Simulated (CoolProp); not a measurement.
A single-stage vapour-compression cycle with the fluid: evaporating at 194.15 K (dew point), condensing at 222.15 K (bubble point), superheat 2 K, subcooling 2 K, compressor efficiency 0.85, no pressure losses. The same conditions are run with several fluids, on thermodynamics alone (safety and materials aside).

Computed with CoolProp (reference Helmholtz-energy equation of state of each fluid (R13: Platzer 1990; R143a: Lemmon and Jacobsen 2000; propane: Lemmon 2009; CH2F2 (R32): Tillner-Roth 1997; CHF3 (R23): Penoncello 2003; carbonyl sulfide: Lemmon 2006)). The equations of Platzer and Polt are older, rougher fits.

```
fluid             cooling COP  pressure ratio  discharge temperature (K)  refrigerating effect (kJ/kg)  volumetric capacity (kJ/m³)
----------------  -----------  --------------  -------------------------  ----------------------------  ---------------------------
R13                      5.23            3.50                      245.4                           ___                          966
R143a                    5.34            5.02                        ___                           215                          ___
propane                  5.37            4.83                      253.2                           ___                          155
CH2F2 (R32)              5.11            5.24                      292.5                           370                          240
CHF3 (R23)                ___            3.82                        ___                           205                         1110
carbonyl sulfide          ___             ___                      287.6                           298                          235
```

Problem. Fill in the missing entries.

Solution. 
- R13, refrigerating effect (kJ/kg): 125
- R143a, discharge temperature (K): 250.4
- R143a, volumetric capacity (kJ/m³): 190
- propane, refrigerating effect (kJ/kg): 408
- CHF3 (R23), cooling COP: 5.16
- CHF3 (R23), discharge temperature (K): 262.1
- carbonyl sulfide, cooling COP: 5.19
- carbonyl sulfide, pressure ratio: 4.59
